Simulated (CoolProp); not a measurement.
A single-stage vapour-compression cycle with R1234ze(E): evaporating at 218.15 K (dew point), condensing at 244.15 K (bubble point), superheat 5 K, subcooling 2 K, compressor efficiency 0.75, no pressure losses. Each further row changes one setting.

The numbers come from the reference Helmholtz-energy equation of state, Thol 2016 in CoolProp.

```
case                              cooling COP  pressure ratio  discharge temperature (K)  refrigerating effect (kJ/kg)  volumetric capacity (kJ/m³)
--------------------------------  -----------  --------------  -------------------------  ----------------------------  ---------------------------
as stated                                   ?            4.16                      265.9                           189                          181
evaporating temperature 223.15 K         7.48               ?                      262.0                           193                          245
condensing temperature 239.15 K          7.31            3.25                      258.3                           195                          187
subcooling 7 K                           5.99            4.16                      265.9                           195                          187
superheat 15 K                              ?            4.16                      276.6                             ?                            ?
compressor efficiency 0.65               5.02            4.16                      271.8                           189                          181
```

### Question
Fill in the missing entries.

### Answer

- as stated, cooling COP: 5.79
- evaporating temperature 223.15 K, pressure ratio: 3.06
- superheat 15 K, cooling COP: 5.77
- superheat 15 K, refrigerating effect (kJ/kg): 197
- superheat 15 K, volumetric capacity (kJ/m³): 180
